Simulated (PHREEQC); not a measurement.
Part of a PHREEQC output (ion-association model, phreeqc.dat) (species under 1e-09 mol/kgw left out):

```
Initial solution 1.

-----------------------------Solution composition------------------------------

	Elements           Molality       Moles

	Al                1.300e-03   1.300e-03
	C(4)              4.900e-03   4.900e-03
	K                 1.798e-01   1.798e-01
	Na                1.300e-03   1.300e-03

----------------------------Description of solution----------------------------

                                       pH  =  13.081      Charge balance
                                       pe  =   4.000
    Specific Conductance (µS/cm,  25°C)  = 37699
                        Density (g/cm³)  =   1.00632
                               Volume (L)  =   1.00402
                        Activity of water  =   0.994
                 Ionic strength (mol/kgw)  =   1.859e-01
                       Mass of water (kg)  =   1.000e+00
                 Total alkalinity (eq/kg)  =   1.850e-01
                       Total CO2 (mol/kg)  =   4.900e-03
                       Temperature (°C)  =  25.00
                  Electrical balance (eq)  =  -1.335e-14
 Percent error, 100*(Cat-|An|)/(Cat+|An|)  =  -0.00
                               Iterations  =  14
                                  Total H  = 1.111876e+02
                                  Total O  = 5.569612e+01

----------------------------Distribution of species----------------------------

                                               Log       Log       Log    mole V
   Species          Molality    Activity  Molality  Activity     Gamma  cm³/mol

   OH-             1.700e-01   1.212e-01    -0.770    -0.917    -0.147     -3.53
   H2O             5.551e+01   9.939e-01     1.744    -0.003     0.000     18.07
Al            1.300e-03
   Al(OH)4-        1.300e-03   9.542e-04    -2.886    -3.020    -0.134     (0)
C(4)          4.900e-03
   CO3-2           4.860e-03   1.542e-03    -2.313    -2.812    -0.498     -3.68
   NaCO3-          3.638e-05   2.727e-05    -4.439    -4.564    -0.125      0.22
   HCO3-           3.638e-06   2.730e-06    -5.439    -5.564    -0.125     25.49
   NaHCO3          1.397e-09   1.458e-09    -8.855    -8.836     0.019      1.80
K             1.798e-01
   K+              1.798e-01   1.290e-01    -0.745    -0.889    -0.144      9.33
Na            1.300e-03
   Na+             1.264e-03   9.495e-04    -2.898    -3.023    -0.124     -0.95
   NaCO3-          3.638e-05   2.727e-05    -4.439    -4.564    -0.125      0.22
   NaHCO3          1.397e-09   1.458e-09    -8.855    -8.836     0.019      1.80

------------------------------Saturation indices-------------------------------

  Phase               SI** log IAP   log K(298 K,   1 atm)

  Al(OH)3(a)       -4.23      6.57   10.80  Al(OH)3
  CO2(g)          -10.82    -12.29   -1.47  CO2
  Gibbsite         -1.54      6.57    8.11  Al(OH)3
  H2(g)           -34.21    -37.31   -3.10  H2
  H2O(g)           -1.51     -0.00    1.50  H2O
  O2(g)           -14.87    -17.76   -2.89  O2

**For a gas, SI = log10(fugacity). Fugacity = pressure * phi / 1 atm.
  For ideal gases, phi = 1.
```

Q: What share of the Na does its main species hold, and what mean charge does dissolved Na carry?

A: Na+ holds 97 % of the Na; over all its species the charge per Na is 0.94.

This is a speciation only: nothing precipitates in the calculation. Rows of some solids may be left out of the saturation table. The pe isn't typed and stays at its default of 4, so the indices of metals, sulfur and redox gases mean little.
